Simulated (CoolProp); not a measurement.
A single-stage vapour-compression cycle with the fluid: evaporating at 296.15 K (dew point), condensing at 363.15 K (bubble point), superheat 2 K, subcooling 2 K, compressor efficiency 0.6, no pressure losses. The same conditions are run with several fluids, on thermodynamics alone (safety and materials aside).

Computed with CoolProp (reference Helmholtz-energy equation of state of each fluid (c-C4F8 (RC318): Platzer 1990; n-hexane: Thol 2019; n-perfluorohexane: Gao 2022; R1234ze(E): Thol 2016; dimethyl ether: Wu 2011; cyclopentane: Gedanitz 2015)). The equations of Platzer and Polt are older, rougher fits.

| fluid | cooling COP | pressure ratio | discharge temperature (K) | refrigerating effect (kJ/kg) | volumetric capacity (kJ/m³) |
|---|---|---|---|---|---|
| c-C4F8 (RC318) | 0.987 | 5.69 | 363.1 | (withheld) | 729 |
| n-hexane | 1.90 | 10.2 | 364.7 | (withheld) | (withheld) |
| n-perfluorohexane | 1.02 | 10.2 | 363.1 | (withheld) | 90.0 |
| R1234ze(E) | 1.39 | 5.28 | (withheld) | 70.3 | (withheld) |
| dimethyl ether | 1.78 | 4.89 | 399.7 | 233 | 2710 |
| cyclopentane | (withheld) | 8.35 | 396.0 | 282 | 318 |

Fill in the missing entries.


- c-C4F8 (RC318), refrigerating effect (kJ/kg): 28.0
- n-hexane, refrigerating effect (kJ/kg): 214
- n-hexane, volumetric capacity (kJ/m³): 139
- n-perfluorohexane, refrigerating effect (kJ/kg): 24.0
- R1234ze(E), discharge temperature (K): 377.6
- R1234ze(E), volumetric capacity (kJ/m³): 1720
- cyclopentane, cooling COP: 2.12

The compression ends wet for: c-C4F8 (RC318); n-perfluorohexane.
